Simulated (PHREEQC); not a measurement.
PHREEQC input (ion-association model, phreeqc.dat):

```
SOLUTION 1
  temp 5
  units mol/kgw
  pH 7 charge
  Cl 0.5
  Sr 0.25
END
```

Output (species under 1e-08 mol/kgw left out):

```
Initial solution 1.

-----------------------------Solution composition------------------------------

	Elements           Molality       Moles

	Cl                5.000e-01   5.000e-01
	Sr                2.500e-01   2.500e-01

----------------------------Description of solution----------------------------

                                       pH  =   7.114      Charge balance
                                       pe  =   4.000
    Specific Conductance (µS/cm,   5°C)  = 23020
                        Density (g/cm³)  =   1.03465
                               Volume (L)  =   1.00481
                        Activity of water  =   0.987
                 Ionic strength (mol/kgw)  =   7.500e-01
                       Mass of water (kg)  =   1.000e+00
                 Total alkalinity (eq/kg)  =  -8.445e-12
                       Temperature (°C)  =   5.00
                  Electrical balance (eq)  =   6.860e-12
 Percent error, 100*(Cat-|An|)/(Cat+|An|)  =   0.00
                               Iterations  =   2
                                  Total H  = 1.110124e+02
                                  Total O  = 5.550622e+01

----------------------------Distribution of species----------------------------

                                               Log       Log       Log    mole V
   Species          Molality    Activity  Molality  Activity     Gamma  cm³/mol

   H+              1.017e-07   7.693e-08    -6.993    -7.114    -0.121      0.00
   OH-             3.929e-08   2.392e-08    -7.406    -7.621    -0.215     -4.04
   H2O             5.551e+01   9.873e-01     1.744    -0.006     0.000     18.02
Cl            5.000e-01
   Cl-             5.000e-01   3.163e-01    -0.301    -0.500    -0.199     17.67
Sr            2.500e-01
   Sr+2            2.500e-01   6.294e-02    -0.602    -1.201    -0.599    -16.25
   SrOH+           6.237e-08   4.143e-08    -7.205    -7.383    -0.178     (0)

------------------------------Saturation indices-------------------------------

  Phase               SI** log IAP   log K(278 K,   1 atm)

  H2(g)           -22.25    -25.29   -3.03  H2
  H2O(g)           -2.06     -0.01    2.06  H2O
  O2(g)           -46.02    -48.74   -2.71  O2

**For a gas, SI = log10(fugacity). Fugacity = pressure * phi / 1 atm.
  For ideal gases, phi = 1.
```

No solid was allowed to form. The ionic strength is past about 0.7 mol/kgw, beyond the range of this activity model, so the values are rough. Constants without temperature data keep their 25 °C values here. Rows of some solids may be left out of the saturation table. The pe isn't typed and stays at its default of 4, so the indices of metals, sulfur and redox gases mean little. Solids whose constants lack an enthalpy keep their 25 °C log K in the table.
